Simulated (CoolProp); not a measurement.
The fluid at 395.76 K and 0.00757 MPa is throttled through a valve to 0.00157 MPa with no heat exchange. The same conditions are run with several fluids, on thermodynamics alone (safety and materials aside).

The numbers come from the reference Helmholtz-energy equation of state of each fluid (decamethyltetrasiloxane (MD2M): Thol 2017; diethyl ether: Thol 2014; C3F8 (R218): Lemmon 2006; octamethylcyclotetrasiloxane (D4): Thol 2015; vinyl chloride: Thol 2022) in CoolProp.

```tsv
fluid	temperature change (K)	final density (kg/m³)
decamethyltetrasiloxane (MD2M)	-0.2	(withheld)
diethyl ether	-0.1	(withheld)
C3F8 (R218)	(withheld)	0.0897
octamethylcyclotetrasiloxane (D4)	-0.2	0.142
vinyl chloride	-0.1	0.0298
```

Problem. Complete the blanks.

Solution. 
- decamethyltetrasiloxane (MD2M), final density (kg/m³): 0.149
- diethyl ether, final density (kg/m³): 0.0354
- C3F8 (R218), temperature change (K): -0.0
